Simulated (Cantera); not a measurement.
Predominance diagram of Sr at 927 °C against the partial pressures of O2 and F2 (log10, bar). Cantera with NASA thermochemical tables; ideal gases at 1 bar, condensed phases pure. Candidates: Sr(l), SrF2(s), SrO(s). Only these pure phases compete in this equilibrium. Not in the tables: the peroxide, oxide halides.

Which phase is stable at these pairs, and which metal-bearing vapour leads over it? (-18.9, -17.5); (-18.9, -21.8); (-17.6, -6.5); (-16.2, -21.8); (-2.7, -24); (0, -17.5); (-20.3, -17.5)


| log p(O2) | log p(F2) | phase | chief vapour | log p (bar) |
|---|---|---|---|---|
| -18.9 | -17.5 | SrF2(s) | SrF2 | -9.4 |
| -18.9 | -21.8 | SrF2(s) | SrF2 | -9.4 |
| -17.6 | -6.5 | SrF2(s) | SrF2 | -9.4 |
| -16.2 | -21.8 | SrF2(s) | SrF2 | -9.4 |
| -2.7 | -24 | SrF2(s) | SrF2 | -9.4 |
| 0 | -17.5 | SrF2(s) | SrF2 | -9.4 |
| -20.3 | -17.5 | SrF2(s) | SrF2 | -9.4 |
